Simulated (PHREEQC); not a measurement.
Solution (91 °C): 7.2 mmol/kgw MgCl2, 0.04 mmol/kgw NaF and 0.53 mmol/kgw MgSO4. Closed to the air; pH follows from the charge balance.

Equilibrium calculation in PHREEQC: ion-association model, wateq4f.dat.

Problem. Give the saturation index SI = log(IAP/K) of Brucite (Mg(OH)2), Epsomite (MgSO4:7H2O), before anything precipitates. Which could form?

Solution. Brucite -3.95; Epsomite -4.66. All of them are undersaturated. (pH 5.85.)

Constants without temperature data keep their 25 °C values here.

A positive SI says that a solid can form, not how fast.
